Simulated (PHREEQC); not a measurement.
PHREEQC input (ion-association model, wateq4f.dat):

```
SOLUTION 1
  temp 25
  units mol/kgw
  pH 7 charge
  Cl 0.0048
  Fe(3) 0.0016
  As(5) 0.0005
  F 3.9e-05
  Na 0.052039
  S(6) 0.026
END
```

Output (species under 1e-12 mol/kgw left out):

```
Initial solution 1.

-----------------------------Solution composition------------------------------

	Elements           Molality       Moles

	As(5)             5.000e-04   5.000e-04
	Cl                4.800e-03   4.800e-03
	F                 3.900e-05   3.900e-05
	Fe(3)             1.600e-03   1.600e-03
	Na                5.204e-02   5.204e-02
	S(6)              2.600e-02   2.600e-02

----------------------------Description of solution----------------------------

                                       pH  =   3.366      Charge balance
                                       pe  =   4.000
                        Activity of water  =   0.999
                 Ionic strength (mol/kgw)  =   7.467e-02
                       Mass of water (kg)  =   1.000e+00
                 Total alkalinity (eq/kg)  =  -3.700e-03
                       Temperature (°C)  =  25.00
                  Electrical balance (eq)  =  -5.202e-13
 Percent error, 100*(Cat-|An|)/(Cat+|An|)  =  -0.00
                               Iterations  =  11
                                  Total H  = 1.110150e+02
                                  Total O  = 5.561274e+01

----------------------------Distribution of species----------------------------

                                               Log       Log       Log    mole V
   Species          Molality    Activity  Molality  Activity     Gamma  cm³/mol

   H+              5.136e-04   4.301e-04    -3.289    -3.366    -0.077      0.00
   OH-             2.967e-11   2.324e-11   -10.528   -10.634    -0.106     (0)
   H2O             5.551e+01   9.986e-01     1.744    -0.001     0.000     18.07
As(5)         5.000e-04
   H2AsO4-         4.683e-04   3.737e-04    -3.329    -3.427    -0.098     (0)
   H3AsO4          3.152e-05   3.207e-05    -4.501    -4.494     0.007     (0)
   HAsO4-2         1.483e-07   6.011e-08    -6.829    -7.221    -0.392     (0)
Cl            4.800e-03
   Cl-             4.798e-03   3.768e-03    -2.319    -2.424    -0.105     (0)
   FeCl+2          2.077e-06   8.562e-07    -5.683    -6.067    -0.385     (0)
   FeCl2+          1.806e-08   1.441e-08    -7.743    -7.841    -0.098     (0)
   FeCl3           5.338e-12   5.430e-12   -11.273   -11.265     0.007     (0)
F             3.900e-05
   FeF+2           3.493e-05   1.440e-05    -4.457    -4.842    -0.385     (0)
   F-              1.542e-06   1.208e-06    -5.812    -5.918    -0.106     (0)
   FeF2+           8.642e-07   6.925e-07    -6.063    -6.160    -0.096     (0)
   HF              7.658e-07   7.791e-07    -6.116    -6.108     0.007     (0)
   NaF             2.722e-08   2.769e-08    -7.565    -7.558     0.007     (0)
   FeF3            1.303e-09   1.326e-09    -8.885    -8.878     0.007     (0)
   HF2-            4.609e-12   3.610e-12   -11.336   -11.442    -0.106     (0)
   H2F2            1.555e-12   1.582e-12   -11.808   -11.801     0.007     (0)
Fe(3)         1.600e-03
   FeSO4+          9.274e-04   7.432e-04    -3.033    -3.129    -0.096     (0)
   FeOH+2          2.736e-04   1.128e-04    -3.563    -3.948    -0.385     (0)
   Fe(SO4)2-       1.835e-04   1.465e-04    -3.736    -3.834    -0.098     (0)
   Fe(OH)2+        1.076e-04   8.672e-05    -3.968    -4.062    -0.094     (0)
   Fe+3            3.718e-05   7.524e-06    -4.430    -5.124    -0.694     (0)
   FeF+2           3.493e-05   1.440e-05    -4.457    -4.842    -0.385     (0)
   Fe2(OH)2+4      1.268e-05   3.424e-07    -4.897    -6.465    -1.569     (0)
   FeHSO4+2        2.111e-06   8.559e-07    -5.675    -6.068    -0.392     (0)
   FeCl+2          2.077e-06   8.562e-07    -5.683    -6.067    -0.385     (0)
   Fe3(OH)4+5      1.752e-06   6.205e-09    -5.756    -8.207    -2.451     (0)
   FeF2+           8.642e-07   6.925e-07    -6.063    -6.160    -0.096     (0)
   Fe(OH)3         2.550e-08   2.594e-08    -7.594    -7.586     0.007     (0)
   FeCl2+          1.806e-08   1.441e-08    -7.743    -7.841    -0.098     (0)
   FeF3            1.303e-09   1.326e-09    -8.885    -8.878     0.007     (0)
   FeCl3           5.338e-12   5.430e-12   -11.273   -11.265     0.007     (0)
Na            5.204e-02
   Na+             4.981e-02   3.984e-02    -1.303    -1.400    -0.097     (0)
   NaSO4-          2.233e-03   1.799e-03    -2.651    -2.745    -0.094     (0)
   NaF             2.722e-08   2.769e-08    -7.565    -7.558     0.007     (0)
S(6)          2.600e-02
   SO4-2           2.200e-02   9.008e-03    -1.658    -2.045    -0.388     (0)
   NaSO4-          2.233e-03   1.799e-03    -2.651    -2.745    -0.094     (0)
   FeSO4+          9.274e-04   7.432e-04    -3.033    -3.129    -0.096     (0)
   HSO4-           4.734e-04   3.767e-04    -3.325    -3.424    -0.099     (0)
   Fe(SO4)2-       1.835e-04   1.465e-04    -3.736    -3.834    -0.098     (0)
   FeHSO4+2        2.111e-06   8.559e-07    -5.675    -6.068    -0.392     (0)

------------------------------Saturation indices-------------------------------

  Phase               SI** log IAP   log K(298 K,   1 atm)

  As2O5(cr)       -17.21     -8.99    8.23  As2O5
  Fe(OH)2.7Cl.3     6.28      3.24   -3.04  Fe(OH)2.7Cl0.3
  Fe(OH)3(a)        0.08      4.97    4.89  Fe(OH)3
  Goethite          5.97      4.97   -1.00  FeOOH
  H2(g)           -14.73    -17.88   -3.15  H2
  H2O(g)           -1.51     -0.00    1.51  H2O
  Halite           -5.41     -3.82    1.58  NaCl
  Hematite         13.96      9.95   -4.01  Fe2O3
  Jarosite-Na       4.61     -0.67   -5.28  NaFe3(SO4)2(OH)6
  JarositeH         2.76     -2.63   -5.39  (H3O)Fe3(SO4)2(OH)6
  Maghemite         3.56      9.95    6.39  Fe2O3
  Mirabilite       -3.74     -4.85   -1.11  Na2SO4:10H2O
  O2(g)           -53.72    -56.62   -2.89  O2
  Scorodite        -0.38    -20.63  -20.25  FeAsO4:2H2O
  Thenardite       -4.67     -4.84   -0.18  Na2SO4

**For a gas, SI = log10(fugacity). Fugacity = pressure * phi / 1 atm.
  For ideal gases, phi = 1.
```

This is a speciation only: nothing precipitates in the calculation. Examples of supersaturated solids here: Jarosite-Na, Fe(OH)3(a). Others may be too. Species that the database lacks are ignored. The database's scorodite may be far more soluble than the real mineral, and it has no iron arsenate complexes; the constant wasn't checked at its source. Fluoro complexes past AlF4- and FeF3 are missing from the database. Rows of some solids may be left out of the saturation table. The pe isn't typed and stays at its default of 4, so the indices of metals, sulfur and redox gases mean little.
